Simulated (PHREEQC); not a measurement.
Part of a PHREEQC output (ion-association model, phreeqc.dat) (species under 1e-09 mol/kgw left out):

```
Initial solution 1.

-----------------------------Solution composition------------------------------

	Elements           Molality       Moles

	B                 2.300e-04   2.300e-04
	Cu(2)             1.500e-01   1.500e-01
	F                 9.200e-04   9.200e-04
	Na                7.200e-04   7.200e-04
	S(6)              1.504e-01   1.504e-01

----------------------------Description of solution----------------------------

                                       pH  =   3.668      Charge balance
                                       pe  =   4.000
    Specific Conductance (µS/cm,  25°C)  = 11612
                        Density (g/cm³)  =   1.02064
                               Volume (L)  =   1.00332
                        Activity of water  =   0.996
                 Ionic strength (mol/kgw)  =   2.958e-01
                       Mass of water (kg)  =   1.000e+00
                 Total alkalinity (eq/kg)  =  -9.200e-04
                       Temperature (°C)  =  25.00
                  Electrical balance (eq)  =  -2.802e-12
 Percent error, 100*(Cat-|An|)/(Cat+|An|)  =  -0.00
                               Iterations  =  11
                                  Total H  = 1.110141e+02
                                  Total O  = 5.610835e+01

----------------------------Distribution of species----------------------------

                                               Log       Log       Log    mole V
   Species          Molality    Activity  Molality  Activity     Gamma  cm³/mol

   H+              2.746e-04   2.150e-04    -3.561    -3.668    -0.106      0.00
   H2O             5.551e+01   9.962e-01     1.744    -0.002     0.000     18.07
B             2.300e-04
   H3BO3           2.294e-04   2.456e-04    -3.639    -3.610     0.030     39.23
   BF2(OH)2-       4.846e-07   3.556e-07    -6.315    -6.449    -0.134     (0)
   BF(OH)3-        5.284e-08   3.878e-08    -7.277    -7.411    -0.134     (0)
   BF3OH-          4.548e-08   3.337e-08    -7.342    -7.477    -0.134     (0)
   BF4-            1.586e-08   1.164e-08    -7.800    -7.934    -0.134     (0)
Cu(2)         1.500e-01
   CuSO4           7.612e-02   8.148e-02    -1.119    -1.089     0.030     13.09
   Cu+2            7.367e-02   2.147e-02    -1.133    -1.668    -0.536    -25.63
   CuF+            2.111e-04   1.549e-04    -3.675    -3.810    -0.134     (0)
   Cu2(OH)2+2      1.493e-06   4.330e-07    -5.826    -6.364    -0.538     (0)
   CuOH+           1.444e-06   9.948e-07    -5.841    -6.002    -0.162     (0)
   Cu(OH)2         8.997e-09   9.631e-09    -8.046    -8.016     0.030     (0)
F             9.200e-04
   F-              5.876e-04   3.966e-04    -3.231    -3.402    -0.171     -0.83
   CuF+            2.111e-04   1.549e-04    -3.675    -3.810    -0.134     (0)
   HF              1.195e-04   1.279e-04    -3.923    -3.893     0.030     12.50
   BF2(OH)2-       4.846e-07   3.556e-07    -6.315    -6.449    -0.134     (0)
   HF2-            2.652e-07   1.946e-07    -6.576    -6.711    -0.134     22.54
   NaF             1.025e-07   1.097e-07    -6.989    -6.960     0.030      7.26
   BF(OH)3-        5.284e-08   3.878e-08    -7.277    -7.411    -0.134     (0)
   BF3OH-          4.548e-08   3.337e-08    -7.342    -7.477    -0.134     (0)
   BF4-            1.586e-08   1.164e-08    -7.800    -7.934    -0.134     (0)
Na            7.200e-04
   Na+             6.579e-04   4.808e-04    -3.182    -3.318    -0.136     -0.82
   NaSO4-          6.201e-05   4.480e-05    -4.208    -4.349    -0.141     18.49
   NaF             1.025e-07   1.097e-07    -6.989    -6.960     0.030      7.26
S(6)          1.504e-01
   CuSO4           7.612e-02   8.148e-02    -1.119    -1.089     0.030     13.09
   SO4-2           7.365e-02   1.859e-02    -1.133    -1.731    -0.598     16.45
   HSO4-           5.295e-04   3.885e-04    -3.276    -3.411    -0.134     40.73
   NaSO4-          6.201e-05   4.480e-05    -4.208    -4.349    -0.141     18.49

------------------------------Saturation indices-------------------------------

  Phase               SI** log IAP   log K(298 K,   1 atm)

  H2(g)           -15.38    -18.49   -3.10  H2
  H2O(g)           -1.50     -0.00    1.50  H2O
  O2(g)           -52.52    -55.41   -2.89  O2

**For a gas, SI = log10(fugacity). Fugacity = pressure * phi / 1 atm.
  For ideal gases, phi = 1.
```

Question: What share of the Cu does its main species hold, and what mean charge does dissolved Cu carry?

Answer: CuSO4 holds 51 % of the Cu; over all its species the charge per Cu is 0.98.

This is a speciation only: nothing precipitates in the calculation. Real BF4- forms and hydrolyses slowly; the run takes it at equilibrium. Rows of some solids may be left out of the saturation table. The pe isn't typed and stays at its default of 4, so the indices of metals, sulfur and redox gases mean little.
